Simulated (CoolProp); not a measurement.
The fluid at 298.15 K and 0.182 MPa is compressed adiabatically to 0.414 MPa with isentropic efficiency 0.7. The same conditions are run with several fluids, on thermodynamics alone (safety and materials aside).

Model: reference Helmholtz-energy equation of state of each fluid (chlorine: Thol 2021; R13: Platzer 1990; C3F8 (R218): Lemmon 2006; R125: Lemmon 2005; R1234yf: Lemmon 2022), in CoolProp. The equations of Platzer and Polt are older, rougher fits.

```json
[
 {"fluid": "chlorine", "work (kJ/kg)": "[?]", "final temperature (K)": "[?]", "final density (kg/m³)": "9.25"},
 {"fluid": "R13", "work (kJ/kg)": "28.7", "final temperature (K)": "342.7", "final density (kg/m³)": "[?]"},
 {"fluid": "C3F8 (R218)", "work (kJ/kg)": "15.0", "final temperature (K)": "319.0", "final density (kg/m³)": "31.6"},
 {"fluid": "R125", "work (kJ/kg)": "24.2", "final temperature (K)": "330.0", "final density (kg/m³)": "[?]"},
 {"fluid": "R1234yf", "work (kJ/kg)": "[?]", "final temperature (K)": "[?]", "final density (kg/m³)": "18.6"}
]
```

**Question.** Fill in the missing entries.

**Answer.** 
- chlorine, work (kJ/kg): 44.3
- chlorine, final temperature (K): 390.1
- R13, final density (kg/m³): 15.5
- R125, final density (kg/m³): 19.0
- R1234yf, work (kJ/kg): 25.0
- R1234yf, final temperature (K): 328.1
